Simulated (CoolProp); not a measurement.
The fluid at 388.82 K and 0.801 MPa (gas) is heated at constant pressure to 452.1 K. The same conditions are run with several fluids, on thermodynamics alone (safety and materials aside).

The numbers come from the reference Helmholtz-energy equation of state of each fluid (R1336mzz(Z): McLinden 2020; CF4 (R14): Platzer 1990; 1-butene: Lemmon 2005) in CoolProp. The equations of Platzer and Polt are older, rougher fits.

Problem. Rank R1336mzz(Z), CF4 (R14), 1-butene by heat (kJ/kg), highest first.

Solution. 1-butene (132), R1336mzz(Z) (71.0), CF4 (R14) (53.8)

```
fluid        final density (kg/m³)
-----------  ---------------------
R1336mzz(Z)                   38.8
CF4 (R14)                     18.8
1-butene                      12.7
```
